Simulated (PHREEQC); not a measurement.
Make-up at 25 °C: 0.89 mol/kgw MgSO4 and 0.51 mol/kgw NaCl. Closed to the air; pH follows from the charge balance.

All values are PHREEQC results (Pitzer model, pitzer.dat), not measurements.

Task: Give the saturation index SI = log(IAP/K) of Mirabilite (Na2SO4:10H2O), Kieserite (MgSO4:H2O), Epsomite (MgSO4:7H2O), Thenardite (Na2SO4), Halite (NaCl), Hexahydrite (MgSO4:6H2O), before anything precipitates. Which could form?

Result: Mirabilite -1.54; Kieserite -2.27; Epsomite -0.79; Thenardite -2.32; Halite -2.56; Hexahydrite -1.05. All of them are undersaturated.

A positive SI says that a solid can form, not how fast.
